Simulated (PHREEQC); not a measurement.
Model water analysis in mg/L, 75 °C, pH 8.63, pe 3:

```tsv
constituent	mg/L
Na	9.28
K	2.9
Ca	6.6
Mg	14.8
Cl	8.03
S(6) as SO4	20.3
Alkalinity as HCO3	84.5
Ba	2.75
Sr	0.0266
Mn(2)	0.146
Si as SiO2	0.028
Li	0.183
```

Valence states are taken as typed.

Model: ion-association model, phreeqc.dat, run in PHREEQC.

This is a speciation only: nothing precipitates in the calculation.

Question: Order these S species by the share of S that they hold, largest first: CaSO4, SO4-2, BaSO4, MgSO4, NaSO4-.

Answer: SO4-2 (80 %), MgSO4 (18 %), CaSO4 (1.6 %), BaSO4 (0.43 %), NaSO4- (0.16 %)

The pH is 8.63 and the ionic strength 0.00270 mol/kgw. Examples of supersaturated solids here: Barite, Rhodochrosite. Others may be too. At this temperature some constants are extrapolated from 25 °C, and those without enthalpy data are left unchanged.
